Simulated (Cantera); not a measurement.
Charge: 1 mol CH4, 3.9 mol H2, 17 mol N2, equilibrated at 1873 K and 1.33 mbar.

Cantera equilibrium calculation (NASA polynomials, part measured and part estimated; ideal gas, pure solids and liquids). Candidate condensed phases: C, C6H6, C7H8, C8H18; 92 gas species. The numbers say what is thermodynamically allowed, not how fast it happens.

Base state: N2 0.737, H2 0.250, H 0.00884, HCN 0.00371, HNC 0.000165, C2H2 (acetylene) 7.80e-5 (mole fractions); condensed: C(graphite).

Q: What changes in the equilibrium state with this change: pressure from 1.33 mbar to 51.0 bar?

A: 
| species | before | after |
|---|---|---|
| N2 | 0.737 | 0.742 |
| H2 | 0.250 | 0.252 |
| HCN | 0.00371 | 0.00374 |
| H | 0.00884 | 4.54e-5 |
| CH4 | 5.08e-8 | 0.00197 |
| NH3 | 3.61e-9 | 0.000140 |
| C2H4 | <1e-9 | 1.45e-5 |
| CH3CN | <1e-9 | 1.11e-5 |
| C(graphite), mol | 0.907 | 0.861 |
The ideal-gas law is rough above about 30 bar.

Q: What changes in the equilibrium state with this change: CH4 replaced by acetone?

A: 
```tsv
species	before	after
N2	0.737	0.678
H2	0.250	0.269
CO	0	0.0400
C2H2 (acetylene)	7.80e-5	8.40e-5
H	0.00884	0.00917
HNC	0.000165	0.000164
C(graphite), mol	0.907	1.90
```
The feed counts by its element totals alone. Further candidate phases: H2O.
